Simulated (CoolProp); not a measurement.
CF3OCH3 (HFE-143m) at 298.15 K and 0.0688 MPa is throttled through a valve to 0.00448 MPa with no heat exchange. Each further row changes one setting.

Computed with CoolProp (reference Helmholtz-energy equation of state, Akasaka 2012).

```csv
case,temperature change (K),final density (kg/m³)
as stated,-1.6,0.182
outlet pressure 0.00134 MPa,-1.7,0.0544
outlet pressure 0.00582 MPa,-1.5,0.236
```
